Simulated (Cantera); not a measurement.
A closed system holds: 1 mol CH3OH, 0.023 mol NH3, equilibrated at 1 atm.

Method: chemical equilibrium by Gibbs-energy minimisation in Cantera with the NASA 1993 tables (ideal gas, pure condensed phases). Candidate condensed phases: C, C6H6, C7H8, C8H18, H2O; 136 gas species. Rates play no part.

Q: Which condensed phases are stable at each of these points (T (°C)): 902, 1102, 1302, 1502, 1702, 1902, 2102, 2302?

A: 
```
T (°C)  condensed phases  C condensed (%)
------  ----------------  ---------------
902          C(graphite)              0.6
1102            gas only              0.0
1302            gas only              0.0
1502            gas only              0.0
1702            gas only              0.0
1902            gas only              0.0
2102            gas only              0.0
2302            gas only              0.0
```

At 902 °C the condensed part is C(graphite). From 1102 °C to 2302 °C nothing is condensed.
